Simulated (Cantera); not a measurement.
Input (Python, Cantera) and output of one run.

```python
import numpy as np
import cantera as ct

gas_names = """
    O2 N2
""".split()
cond_names = """
    B(b) BN(s) B2O3(L)
""".split()


# ... load() reads the species with a 1 bar reference pressure and builds the phases ...
species = {s.name: s for s in load("nasa_gas.yaml", gas_names) + load("nasa_condensed.yaml", cond_names)}
T = 1500
g = {n: (s.thermo.h(T) - T * s.thermo.s(T)) / (ct.gas_constant * T * np.log(10)) for n, s in species.items()}
valid = cond_names  # the entries whose range holds T


def stable(la, lb):
    # potentials (over RT ln 10) of the two non-metals from log10 p(O2) and log10 p(N2) in bar
    mu = {}
    mu["O"] = (g["O2"] + la) / 2
    mu["N"] = (g["N2"] + lb) / 2
    cost = {}
    for n in valid:
        c = species[n].composition
        cost[n] = (g[n] - sum(c.get(e, 0) * m for e, m in mu.items())) / c["B"]
    return min(cost, key=cost.get)


results = []
for lb in [0, -1.1, -2.2, -3.3, -4.4, -5.5, -6.5, -7.6, -8.7, -9.8, -10.9, -12]:
    row = [stable(la, lb) for la in [-18, -17.2, -16.4, -15.5, -14.7, -13.9, -13.1, -12.3, -11.5, -10.6, -9.8, -9, -8.2, -7.4, -6.5, -5.7, -4.9, -4.1, -3.3, -2.5, -1.6, -0.8, 0]]
    results.append(row)
    print(f"{lb:6.1f}  " + " ".join(f"{valid.index(n):x}" for n in row))
print("key: " + ", ".join(f"{i:x} {n}" for i, n in enumerate(valid)))
```

Output:

```
   0.0  1 1 1 2 2 2 2 2 2 2 2 2 2 2 2 2 2 2 2 2 2 2 2
  -1.1  1 1 1 2 2 2 2 2 2 2 2 2 2 2 2 2 2 2 2 2 2 2 2
  -2.2  1 1 2 2 2 2 2 2 2 2 2 2 2 2 2 2 2 2 2 2 2 2 2
  -3.3  1 2 2 2 2 2 2 2 2 2 2 2 2 2 2 2 2 2 2 2 2 2 2
  -4.4  2 2 2 2 2 2 2 2 2 2 2 2 2 2 2 2 2 2 2 2 2 2 2
  -5.5  2 2 2 2 2 2 2 2 2 2 2 2 2 2 2 2 2 2 2 2 2 2 2
  -6.5  2 2 2 2 2 2 2 2 2 2 2 2 2 2 2 2 2 2 2 2 2 2 2
  -7.6  2 2 2 2 2 2 2 2 2 2 2 2 2 2 2 2 2 2 2 2 2 2 2
  -8.7  2 2 2 2 2 2 2 2 2 2 2 2 2 2 2 2 2 2 2 2 2 2 2
  -9.8  2 2 2 2 2 2 2 2 2 2 2 2 2 2 2 2 2 2 2 2 2 2 2
 -10.9  2 2 2 2 2 2 2 2 2 2 2 2 2 2 2 2 2 2 2 2 2 2 2
 -12.0  2 2 2 2 2 2 2 2 2 2 2 2 2 2 2 2 2 2 2 2 2 2 2
key: 0 B(b), 1 BN(s), 2 B2O3(L)
```

Cantera with NASA thermochemical tables; ideal gases at 1 bar, condensed phases pure.
